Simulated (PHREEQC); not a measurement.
Model water analysis in mg/L, 25 °C, pH 7.41, pe -0.3: Na 21; K 17.7; Ca 178; Mg 3.07; Cl 219; S(6) as SO4 30.8; Alkalinity as HCO3 208; B 1.93; Zn 2.49; Sr 0.772; Si as SiO2 3.59.

Valence states are taken as typed.

Computed with PHREEQC (ion-association model, wateq4f.dat).

**Question.** Give the saturation index SI = log(IAP/K) of Zn(OH)2-e (Zn(OH)2), ZnCO3:H2O (ZnCO3:H2O), Epsomite (MgSO4:7H2O), before anything precipitates. Which could form?

**Answer.** Zn(OH)2-e -1.56; ZnCO3:H2O -0.08; Epsomite -5.81. All of them are undersaturated. (pH 7.41.)

The database's zinc carbonate complexes are estimates, stronger than later reviews accept.
